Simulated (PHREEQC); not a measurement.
Predominance of Cd at 25 °C: total Cd 6e-06 mol/kgw, in an inert sodium salt; pH is set by adding NaOH or an inert acid, and the ionic strength runs from 0.10 to 0.49 mol/kgw over the map. No CO2 enters from the air. The second axis is log10 of total C(4) in mol/kgw; Cd is present as Cd, under 0.21 atm of O2. Only these solids could form: Cd(OH)2, Otavite.  Each point names the form that holds most of the Cd.

Model: ion-association model, wateq4f.dat, run in PHREEQC.

Problem. At log total C(4) = -3.67, how does the predominant form change with pH (grid from 2 to 12, step 0.62)?

Solution. Cd+2 at pH 2 to 7.62; Otavite (solid) at pH 8.25 to 10.12; Cd(OH)2 (solid) at pH 10.75 to 12.

Problem. At log total C(4) = -4.33, how does the predominant form change with pH (grid from 2 to 12, step 0.62)?

Solution. Cd+2 at pH 2 to 8.25; Otavite (solid) at pH 8.88 to 10.12; Cd(OH)2 (solid) at pH 10.75 to 12.

Phases and species missing from the database can't appear, and slow reactions may keep a real system off this map.
